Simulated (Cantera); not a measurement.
Feed: 1 mol SiC, 4.8 mol CO2, 760 mol N2, held at 0.128 Torr.

Cantera equilibrium calculation (NASA polynomials, part measured and part estimated; ideal gas, pure solids and liquids). Candidate condensed phases: C, Si, SiC, SiO2, Si2N2O, Si3N4; 34 gas species. The tables hold silica as quartz up to 1696 K and as liquid above; real silica turns to tridymite and cristobalite and melts near 1996 K. The numbers say what is thermodynamically allowed, not how fast it happens.

x: gas mole fraction; n: condensed amount in mol.

```tsv
T (K)	x N2	x CO	x CO2	x O	x SiO	n SiO2(β-quartz)	n SiO2(condensed)
1275	0.992	0.00522	0.00235	2.71e-11	___	1.000	0
1350	0.992	0.00522	0.00235	4.48e-10	___	1.000	0
1425	0.992	0.00522	0.00235	5.50e-9	___	0.999	0
1500	0.992	0.00522	0.00236	5.28e-8	___	0.993	0
1575	0.992	0.00517	0.00241	4.19e-7	___	0.955	0
1650	0.992	0.00494	0.00263	3.06e-6	___	0.769	0
1725	0.991	0.00430	0.00327	2.38e-5	___	0	0.196
1800	0.991	0.00440	0.00316	0.000106	0.00129	0	0
1875	0.990	0.00502	0.00254	0.000311	0.00130	0	0
1950	0.990	0.00578	0.00178	0.000704	0.00130	0	0
2025	0.989	0.00647	0.00108	0.00129	0.00130	0	0
2100	0.988	0.00698	0.000569	0.00195	0.00130	0	0
```

What belongs in the gaps?


- 1275, x SiO: 6.15e-9
- 1350, x SiO: 9.06e-8
- 1425, x SiO: 1.00e-6
- 1500, x SiO: 8.62e-6
- 1575, x SiO: 5.87e-5
- 1650, x SiO: 0.000300
- 1725, x SiO: 0.00104
